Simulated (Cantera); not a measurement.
**Premixed flame**

A freely propagating, adiabatic, planar premixed flame of C₂H₆ : O₂ : N₂ = 1 : 3.65 : 13.7 (molar parts), equivalence ratio 0.96, unburnt at 650 K and 263 Torr; mixture-averaged transport, grid criteria slope 0.08 and curve 0.16, no radiation.

Detailed kinetics in Cantera: GRI-Mech 3.0 (53 species, 325 reactions). Burning velocities carry a grid error of a few per cent, more on coarse grids.

```
z (mm)  T (K)  u (m/s)   x C₂H₆    x O₂      x CO    x C₂H    x HCN   x CH₂CO
------  -----  -------  -------  ------  --------  -------  -------  --------
-2.16     650     1.86   0.0544   0.199   2.91e-6    <1e-8    <1e-8     <1e-8
-1.44     651     1.87   0.0543   0.198   3.38e-5    <1e-8    <1e-8   6.15e-8
-1.08     655     1.88   0.0542   0.197  0.000177    <1e-8    <1e-8   4.97e-7
-0.721    691     2.00   0.0531   0.193   0.00144    <1e-8  3.57e-8   7.69e-6
-0.361    995     2.95   0.0405   0.165    0.0145    <1e-8  5.53e-7  0.000194
-0.180   1380     4.19   0.0186   0.126    0.0360  4.20e-8  1.68e-6  0.000672
0        1759     5.44  0.00158  0.0801    0.0611  2.02e-6  3.67e-6  0.000843
0.180    1915     5.95  1.06e-5  0.0516    0.0654  1.79e-6  3.47e-6  0.000227
0.361    1949     6.05  1.67e-8  0.0399    0.0574  1.40e-7  1.63e-6   2.04e-5
0.721    1977     6.10    <1e-8  0.0330    0.0454    <1e-8  2.31e-7   6.84e-8
1.44     2013     6.19    <1e-8  0.0299    0.0378    <1e-8    <1e-8     <1e-8
2.89     2062     6.31    <1e-8  0.0282    0.0350    <1e-8    <1e-8     <1e-8
5.77     2129     6.48    <1e-8  0.0263    0.0329    <1e-8    <1e-8     <1e-8
```
x: mole fraction of selected species; z is measured from the peak of heat release.

```yaml
laminar_burning_velocity: 186 cm/s
thermal_thickness: 0.721 mm
peak x(CO): 0.0665
peak x(C₂H): 3.00e-6
peak x(HCN): 4.04e-6
peak x(CH₂CO): 0.000923
```
